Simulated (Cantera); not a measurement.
Feed: 1 mol acetone, 0.17 mol NH3, 28 mol H2, held at 2548 K and 100000 Pa.

Cantera equilibrium calculation (NASA polynomials, part measured and part estimated; ideal gas, pure solids and liquids). Candidate condensed phases: C, C6H6, C7H8, C8H18, H2O; 136 gas species. The feed counts by its element totals alone. Kinetics and transport are ignored.

Base state: H2 0.923, CO 0.0305, H 0.0297, C2H2 (acetylene) 0.0122, HCN 0.00258, N2 0.00114, HNC 0.000319, CH4 0.000119 (mole fractions); condensed: C(graphite).

### Question
What changes in the equilibrium state with this change: NH3 from 0.17 to 0.33 mol?

### Answer
| species | before | after |
|---|---|---|
| H2 | 0.923 | 0.920 |
| CO | 0.0305 | 0.0302 |
| H | 0.0297 | 0.0297 |
| N2 | 0.00114 | 0.00273 |
| HCN | 0.00258 | 0.00399 |
| C2H2 (acetylene) | 0.0122 | 0.0121 |
| HNC | 0.000319 | 0.000494 |
| CH4 | 0.000119 | 0.000118 |
| C(graphite), mol | 1.09 | 1.03 |

### Question
What changes in the equilibrium state with this change: temperature from 2548 K to 1850 K?

### Answer
```csv
species,before,after
H2,0.923,0.965
CO,0.0305,0.0309
N2,0.00114,0.00243
H,0.0297,0.000529
C2H2 (acetylene),0.0122,0.000252
C2H,3.11e-5,1.49e-9
C4H2,6.65e-5,2.62e-8
C2H2 (vinylidene),1.11e-5,9.71e-9
HNC,0.000319,1.60e-5
"C(graphite), mol",1.09,1.95
```
